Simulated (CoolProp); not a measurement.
A single-stage vapour-compression cycle with the fluid: evaporating at 325.15 K (dew point), condensing at 383.15 K (bubble point), superheat 2 K, subcooling 2 K, compressor efficiency 0.65, no pressure losses. The same conditions are run with several fluids, on thermodynamics alone (safety and materials aside).

The numbers come from the reference Helmholtz-energy equation of state of each fluid (benzene: Thol 2012; R1224YDZ: Akasaka 2023; acetone: Lemmon 2006; R114: Platzer 1990; vinyl chloride: Thol 2022; R1234ze(Z): Akasaka 2019) in CoolProp. The equations of Platzer and Polt are older, rougher fits.

Question: Rank benzene, R1224YDZ, acetone, R114, vinyl chloride, R1234ze(Z) by cooling COP, highest first.

Answer: benzene (3.08), acetone (3.06), vinyl chloride (2.70), R1234ze(Z) (2.47), R1224YDZ (2.35), R114 (2.15)

| fluid | pressure ratio | discharge temperature (K) | refrigerating effect (kJ/kg) | volumetric capacity (kJ/m³) |
|---|---|---|---|---|
| benzene | 6.00 | 407.1 | 310 | 353 |
| R1224YDZ | 4.07 | 384.3 | 79.2 | 1700 |
| acetone | 5.43 | 416.6 | 379 | 747 |
| R114 | 3.66 | 383.2 | 55.6 | 1870 |
| vinyl chloride | 3.38 | 421.3 | 200 | 4320 |
| R1234ze(Z) | 4.02 | 393.8 | 107 | 2120 |

The compression ends wet for: R114.
